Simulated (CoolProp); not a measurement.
The fluid at 400.22 K and 0.229 MPa flows at 14 m/s in a round tube of 50 mm bore and 0.25 µm roughness, fully developed (64/Re and Nu = 3.66 if laminar; Colebrook and Gnielinski if turbulent). The same conditions are run with several fluids, on thermodynamics alone (safety and materials aside).

The numbers come from the reference Helmholtz-energy equation of state of each fluid (c-C4F8 (RC318): Platzer 1990; R123: Younglove 1994; ethane: Bücker 2006; CHF3 (R23): Penoncello 2003; methanol: de Reuck 1993) in CoolProp. The equations of Platzer and Polt are older, rougher fits.

```tsv
fluid	Reynolds number	Darcy friction factor	pressure drop (Pa/m)	heat-transfer coefficient (W/(m² K))	mass flow (kg/h)
c-C4F8 (RC318)	638000	0.0127	351	320	1400
R123	536000	0.0131	279	219	1080
ethane	119000	0.0174	71.0	154	206
CHF3 (R23)	174000	0.0161	153	124	480
methanol	123000	0.0173	76.9	130	225
```

Transport values come from each fluid's own correlations; those of c-C4F8 (RC318) are estimates that may be off by 10 % or more.
